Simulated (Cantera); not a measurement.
## Dilute partial oxidation

A perfectly stirred reactor is fed with CH4 : O2 : N2 = 0.029 : 0.012 : 1 (molar parts), at 1.00 bar; it is held at 1600 K, and followed from long to short residence time.

Model: GRI-Mech 3.0 (53 species, 325 reactions), integrated in Cantera.

```tsv
τ (s)	x CH4	x O2	x C2H2	x H2O2	x CH2O	x NO
2.2	0.00416	6.37e-5	0.00622	5.14e-11	1.71e-7	1.57e-8
0.49	0.00621	0.000245	0.00584	1.71e-10	7.52e-7	1.58e-8
0.11	0.00851	0.000796	0.00489	5.10e-10	3.19e-6	2.03e-8
0.024	0.0117	0.00238	0.00345	1.63e-9	1.40e-5	2.28e-8
0.0054	0.0182	0.00686	0.00136	5.67e-9	6.34e-5	8.38e-9
0.0012	0.0273	0.0114	8.48e-6	3.27e-9	5.93e-5	1.60e-11
0.00026	0.0278	0.0115	1.48e-8	1.90e-9	4.81e-6	<1e-12
```
x: mole fraction; the columns are a selection and need not sum to one.
